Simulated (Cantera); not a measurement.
## Thermodynamics of silicon oxide and oxynitride deposition, feed Si₂H₆ + CO₂ + H₂

Charge: 1 mol Si₂H₆, a varied amount of CO₂, 0.15 mol H₂, held at 750 Torr.

These are equilibrium values from Cantera (NASA tables, ideal gas, pure condensed phases), not measurements of a reactor. Candidate condensed phases: C, C₆H₆, C₇H₈, C₈H₁₈, H₂O, Si, SiC, SiO₂; 123 gas species. The feed counts by its element totals alone. Mutual solubility and eutectic melting of coexisting phases are not modelled. The tables hold silica as quartz up to 1696 K and as liquid above; real silica turns to tridymite and cristobalite and melts near 1996 K. The numbers say what is thermodynamically allowed, not how fast it happens.

### Question
Map the stable condensed phases over T = 948, 1023, 1098, 1173, 1248, 1323, 1398, 1473, 1548, 1623, 1698, 1773, 1848, 1923 K and n(CO₂) in mol = 1.7, 2.8, 3.9, 5, 6, 7.1, 8.2, 9.3, 10, 11.

### Answer
```
T in K \ n(CO₂) in mol
         1.7 2.8 3.9   5   6 7.1 8.2 9.3  10  11
   1923    A   A   B   B   B   B   B   B   B   B
   1848    A   A   B   B   B   B   B   B   B   B
   1773    A   A   A   B   B   B   B   B   B   B
   1698    A   C   D   B   B   B   B   B   B   B
   1623    C   D   D   B   B   B   B   B   B   B
   1548    C   D   D   B   B   B   B   B   B   B
   1473    C   D   D   B   B   B   B   B   B   B
   1398    C   D   D   B   B   B   B   B   B   B
   1323    C   D   D   B   B   B   B   B   B   B
   1248    C   D   D   B   B   B   B   B   B   B
   1173    C   D   D   B   B   B   B   B   B   B
   1098    C   D   D   B   B   B   B   B   B   B
   1023    C   D   D   D   B   B   B   B   B   B
    948    C   D   D   D   D   D   D   B   B   B
```
A: SiC + SiO₂; B: SiO₂; C: C + SiC + SiO₂; D: C + SiO₂.
